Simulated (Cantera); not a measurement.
Input (Python, Cantera):

```python
import numpy as np
import cantera as ct

gas = ct.Solution("gri30.yaml")


def delay(T, t_max=10):
    gas.TPX = T, 3600000, {'C3H8': 1, 'O2': 5, 'N2': 18.8}
    reactor = ct.IdealGasConstPressureReactor(gas, clone=False)
    net = ct.ReactorNet([reactor])
    net.rtol, net.atol = 1e-8, 1e-16
    while net.time < t_max:
        t_old, T_old = net.time, reactor.T
        net.step()
        if reactor.T > T + 400:  # ignition: a rise of 400 K
            return t_old + (T + 400 - T_old) / (reactor.T - T_old) * (net.time - t_old)
    return np.nan


taus = []
for T in [1425, 1500, 1575, 1650, 1725]:
    taus.append(delay(T))
    print(f"T0 = {T:6g} K   tau = {taus[-1]:.4e} s")

# d ln(tau) / d ln(k), from doubling and halving each rate constant
T, sens = 1500, []
for i in range(gas.n_reactions):
    gas.set_multiplier(2.0, i)
    up = delay(T)
    gas.set_multiplier(0.5, i)
    down = delay(T)
    gas.set_multiplier(1.0, i)
    sens.append((np.log(up / down) / np.log(4.0), gas.reaction(i).equation))
sens.sort(key=lambda x: -abs(x[0]))
print(f"sensitivities at {T} K")
for s, eq in sens[:10]:
    print(f"{s:8.3f}  {eq}")
```

It prints:

```
T0 =   1425 K   tau = 2.3139e-05 s
T0 =   1500 K   tau = 9.6603e-06 s
T0 =   1575 K   tau = 4.5544e-06 s
T0 =   1650 K   tau = 2.4054e-06 s
T0 =   1725 K   tau = 1.4040e-06 s
sensitivities at 1500 K
  -0.463  C2H5 + CH3 (+M) <=> C3H8 (+M)
  -0.378  CH3 + HO2 <=> CH3O + OH
   0.257  2 CH3 (+M) <=> C2H6 (+M)
  -0.216  H + O2 <=> O + OH
   0.205  C3H8 + H <=> C3H7 + H2
  -0.169  C2H4 + OH <=> C2H3 + H2O
   0.145  C3H8 + OH <=> C3H7 + H2O
   0.109  2 HO2 <=> H2O2 + O2
  -0.096  CH3O + O2 <=> CH2O + HO2
   0.092  CH2O + H (+M) <=> CH3O (+M)
```

Model: GRI-Mech 3.0 (53 species, 325 reactions), integrated in Cantera. GRI-Mech 3.0 was tuned for natural gas; its chemistry of propane as a main component is partial and can be far from experiment. The pressure lies above the range GRI-Mech 3.0 was tuned for (to about 10 atm).
